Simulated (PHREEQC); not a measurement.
Part of a PHREEQC output (ion-association model, phreeqc.dat) (species under 1e-09 mol/kgw left out):

```
Initial solution 1.

-----------------------------Solution composition------------------------------

	Elements           Molality       Moles

	C(4)              2.500e-04   2.500e-04
	Cl                4.040e-03   4.040e-03
	Mg                1.800e-03   1.800e-03
	Na                4.400e-04   4.400e-04

----------------------------Description of solution----------------------------

                                       pH  =   4.982      Charge balance
                                       pe  =   4.000
    Specific Conductance (µS/cm,  25°C)  = 486
                        Density (g/cm³)  =   0.99721
                               Volume (L)  =   1.00301
                        Activity of water  =   1.000
                 Ionic strength (mol/kgw)  =   5.851e-03
                       Mass of water (kg)  =   1.000e+00
                 Total alkalinity (eq/kg)  =   2.250e-15
                       Total CO2 (mol/kg)  =   2.500e-04
                       Temperature (°C)  =  25.00
                  Electrical balance (eq)  =   3.049e-13
 Percent error, 100*(Cat-|An|)/(Cat+|An|)  =   0.00
                               Iterations  =   7
                                  Total H  = 1.110125e+02
                                  Total O  = 5.550673e+01

----------------------------Distribution of species----------------------------

                                               Log       Log       Log    mole V
   Species          Molality    Activity  Molality  Activity     Gamma  cm³/mol

   H+              1.122e-05   1.042e-05    -4.950    -4.982    -0.032      0.00
   OH-             1.054e-09   9.709e-10    -8.977    -9.013    -0.036     -4.06
   H2O             5.551e+01   9.999e-01     1.744    -0.000     0.000     18.07
C(4)          2.500e-04
   CO2             2.388e-04   2.391e-04    -3.622    -3.621     0.001     34.43
   HCO3-           1.104e-05   1.020e-05    -4.957    -4.991    -0.034     24.74
   MgHCO3+         1.705e-07   1.571e-07    -6.768    -6.804    -0.035      5.51
   NaHCO3          2.326e-09   2.329e-09    -8.633    -8.633     0.001      1.80
   (CO2)2          1.048e-09   1.049e-09    -8.980    -8.979     0.001     68.87
Cl            4.040e-03
   Cl-             4.040e-03   3.722e-03    -2.394    -2.429    -0.036     18.12
Mg            1.800e-03
   Mg+2            1.800e-03   1.316e-03    -2.745    -2.881    -0.136    -21.68
   MgHCO3+         1.705e-07   1.571e-07    -6.768    -6.804    -0.035      5.51
Na            4.400e-04
   Na+             4.400e-04   4.060e-04    -3.357    -3.391    -0.035     -1.41
   NaHCO3          2.326e-09   2.329e-09    -8.633    -8.633     0.001      1.80

------------------------------Saturation indices-------------------------------

  Phase               SI** log IAP   log K(298 K,   1 atm)

  CO2(g)           -2.15     -3.62   -1.47  CO2
  H2(g)           -18.01    -21.11   -3.10  H2
  H2O(g)           -1.50     -0.00    1.50  H2O
  Halite           -7.39     -5.82    1.57  NaCl
  O2(g)           -47.26    -50.15   -2.89  O2

**For a gas, SI = log10(fugacity). Fugacity = pressure * phi / 1 atm.
  For ideal gases, phi = 1.
```

Task: What share of the C does its main species hold, and what mean charge does dissolved C carry?

Result: CO2 holds 96 % of the C; over all its species the charge per C is -0.04.

No solid was allowed to form. Species that the database lacks are ignored. Rows of some solids may be left out of the saturation table. The pe isn't typed and stays at its default of 4, so the indices of metals, sulfur and redox gases mean little.
